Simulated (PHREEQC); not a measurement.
PHREEQC input (ion-association model, wateq4f.dat):

```
SOLUTION_SPECIES
  PO4-3 + 3H+ = H3PO4  # constants of phreeqc.dat
    -log_k 21.721
    -delta_h -10.1 kJ
SOLUTION 1
  temp 20
  units mol/kgw
  pH 7 charge
  P 0.0024
  Na 0.0027
END
```

Output (species under 1e-08 mol/kgw left out):

```
Initial solution 1.

-----------------------------Solution composition------------------------------

	Elements           Molality       Moles

	Na                2.700e-03   2.700e-03
	P                 2.400e-03   2.400e-03

----------------------------Description of solution----------------------------

                                       pH  =   6.297      Charge balance
                                       pe  =   4.000
                        Activity of water  =   1.000
                 Ionic strength (mol/kgw)  =   2.999e-03
                       Mass of water (kg)  =   1.000e+00
                 Total alkalinity (eq/kg)  =   3.000e-04
                       Temperature (°C)  =  20.00
                  Electrical balance (eq)  =   6.498e-13
 Percent error, 100*(Cat-|An|)/(Cat+|An|)  =   0.00
                               Iterations  =   8
                                  Total H  = 1.110169e+02
                                  Total O  = 5.551582e+01

----------------------------Distribution of species----------------------------

                                               Log       Log       Log    mole V
   Species          Molality    Activity  Molality  Activity     Gamma  cm³/mol

   H+              5.329e-07   5.045e-07    -6.273    -6.297    -0.024      0.00
   OH-             1.429e-08   1.346e-08    -7.845    -7.871    -0.026     (0)
   H2O             5.551e+01   9.999e-01     1.744    -0.000     0.000     18.05
Na            2.700e-03
   Na+             2.699e-03   2.544e-03    -2.569    -2.594    -0.026     (0)
   NaHPO4-         1.246e-06   1.175e-06    -5.905    -5.930    -0.025     (0)
P             2.400e-03
   H2PO4-          2.099e-03   1.981e-03    -2.678    -2.703    -0.025     (0)
   HPO4-2          2.994e-04   2.369e-04    -3.524    -3.625    -0.102     (0)
   NaHPO4-         1.246e-06   1.175e-06    -5.905    -5.930    -0.025     (0)
   H3PO4           1.384e-07   1.385e-07    -6.859    -6.859     0.000     (0)

------------------------------Saturation indices-------------------------------

  Phase               SI** log IAP   log K(293 K,   1 atm)

  H2(g)           -20.59    -23.72   -3.13  H2
  H2O(g)           -1.64     -0.00    1.64  H2O
  O2(g)           -43.72    -46.58   -2.85  O2

**For a gas, SI = log10(fugacity). Fugacity = pressure * phi / 1 atm.
  For ideal gases, phi = 1.
```

Precipitation was switched off in this run. H3PO4, which wateq4f.dat lacks, is added to it with the constant of phreeqc.dat. Rows of some solids may be left out of the saturation table. The pe isn't typed and stays at its default of 4, so the indices of metals, sulfur and redox gases mean little.
